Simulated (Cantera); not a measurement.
Metals in furnace atmospheres: Al + NH₃ + CO

Input: 1 mol Al, 4.6 mol NH₃, 98 mol CO, at 10.0 mbar.

Equilibrium computed with Cantera from the NASA thermochemical tables; the gas is ideal and each condensed phase is pure. Candidate condensed phases: Al, AlN, Al₂O₃, C, C₆H₆, C₇H₈, C₈H₁₈, H₂O; 148 gas species. Condensed phases not in the tables: aluminium oxynitride. Rates play no part.

From 1523 K to 1723 K the condensed part is Al₂O₃(s) + C(graphite). From 1773 K to 1823 K the condensed part is AlN(s) + C(graphite). At 1873 K the condensed part is C(graphite). At 1923 K nothing is condensed. The main Al-bearing gas is Al throughout.

```tsv
T (K)	x CO	x H₂	x N₂	x Al	x H	x Al₂O	x HCN	n Al₂O₃(s)	n C(graphite)	n AlN(s)
1523	0.913	0.0652	0.0217	3.97e-8	5.90e-5	8.35e-10	4.67e-5	0.500	1.50	0
1573	0.913	0.0652	0.0217	4.62e-7	0.000104	2.01e-8	6.50e-5	0.500	1.49	0
1623	0.913	0.0651	0.0217	4.61e-6	0.000176	3.96e-7	8.86e-5	0.500	1.49	0
1673	0.913	0.0651	0.0217	3.99e-5	0.000290	6.48e-6	0.000118	0.497	1.48	0
1723	0.912	0.0649	0.0217	0.000304	0.000464	8.98e-5	0.000155	0.474	1.41	0
1773	0.916	0.0640	0.0177	0.00119	0.000720	0.000354	0.000181	0	0.0162	0.796
1823	0.911	0.0635	0.0194	0.00368	0.00109	0.000945	0.000241	0	0.0720	0.397
1873	0.906	0.0628	0.0211	0.00709	0.00162	0.00105	0.000315	0	0.0734	0
1923	0.905	0.0623	0.0211	0.00826	0.00235	0.000457	0.000384	0	0	0
```
x: gas mole fraction; n: condensed amount in mol.
